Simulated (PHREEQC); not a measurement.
Part of a PHREEQC output (ion-association model, phreeqc.dat) (species under 1e-09 mol/kgw left out):

```
Initial solution 1.

-----------------------------Solution composition------------------------------

	Elements           Molality       Moles

	F                 1.600e-01   1.600e-01
	Na                1.685e-01   1.685e-01
	P                 8.550e-03   8.550e-03

----------------------------Description of solution----------------------------

                                       pH  =   5.646      Charge balance
                                       pe  =   4.000
    Specific Conductance (µS/cm,  25°C)  = 13387
                        Density (g/cm³)  =   1.00473
                               Volume (L)  =   1.00300
                        Activity of water  =   0.994
                 Ionic strength (mol/kgw)  =   1.616e-01
                       Mass of water (kg)  =   1.000e+00
                 Total alkalinity (eq/kg)  =  -7.359e-13
                       Temperature (°C)  =  25.00
                  Electrical balance (eq)  =  -1.737e-11
 Percent error, 100*(Cat-|An|)/(Cat+|An|)  =  -0.00
                               Iterations  =   7
                                  Total H  = 1.110295e+02
                                  Total O  = 5.554042e+01

----------------------------Distribution of species----------------------------

                                               Log       Log       Log    mole V
   Species          Molality    Activity  Molality  Activity     Gamma  cm³/mol

   H+              2.803e-06   2.259e-06    -5.552    -5.646    -0.094      0.00
   OH-             6.153e-09   4.455e-09    -8.211    -8.351    -0.140     -3.58
   H2O             5.551e+01   9.944e-01     1.744    -0.002     0.000     18.07
F             1.600e-01
   F-              1.518e-01   1.099e-01    -0.819    -0.959    -0.140     -0.97
   NaF             7.444e-03   7.727e-03    -2.128    -2.112     0.016      7.26
   HF              3.588e-04   3.724e-04    -3.445    -3.429     0.016     12.50
   HF2-            2.077e-04   1.570e-04    -3.683    -3.804    -0.122     22.41
Na            1.685e-01
   Na+             1.611e-01   1.222e-01    -0.793    -0.913    -0.120     -0.99
   NaF             7.444e-03   7.727e-03    -2.128    -2.112     0.016      7.26
   NaHPO4-         5.222e-05   3.965e-05    -4.282    -4.402    -0.120     45.10
P             8.550e-03
   H2PO4-          7.977e-03   6.056e-03    -2.098    -2.218    -0.120     33.74
   HPO4-2          5.190e-04   1.664e-04    -3.285    -3.779    -0.494      8.11
   NaHPO4-         5.222e-05   3.965e-05    -4.282    -4.402    -0.120     45.10
   H3PO4           1.941e-06   2.014e-06    -5.712    -5.696     0.016     47.41

------------------------------Saturation indices-------------------------------

  Phase               SI** log IAP   log K(298 K,   1 atm)

  H2(g)           -19.34    -22.44   -3.10  H2
  H2O(g)           -1.51     -0.00    1.50  H2O
  O2(g)           -44.61    -47.50   -2.89  O2

**For a gas, SI = log10(fugacity). Fugacity = pressure * phi / 1 atm.
  For ideal gases, phi = 1.
```

What share of the P does its main species hold, and what mean charge does dissolved P carry?

H2PO4- holds 93 % of the P; over all its species the charge per P is -1.06.

Precipitation was switched off in this run. Rows of some solids may be left out of the saturation table. The pe isn't typed and stays at its default of 4, so the indices of metals, sulfur and redox gases mean little.
